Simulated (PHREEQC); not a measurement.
Make-up at 70 °C: 0.091 mol/kgw HF and 0.00037 mol/kgw H2SiF6. Closed to the air; pH follows from the charge balance.

The numbers come from PHREEQC with the ion-association model, phreeqc.dat.

Question: Give the saturation index SI = log(IAP/K) of Chalcedony (SiO2), Quartz (SiO2), before anything precipitates. Which could form?

Answer: Chalcedony -5.76; Quartz -5.45. All of them are undersaturated. (pH 2.22.)

Constants without temperature data keep their 25 °C values here. SiF6-2 is the database's only silicon fluoride.
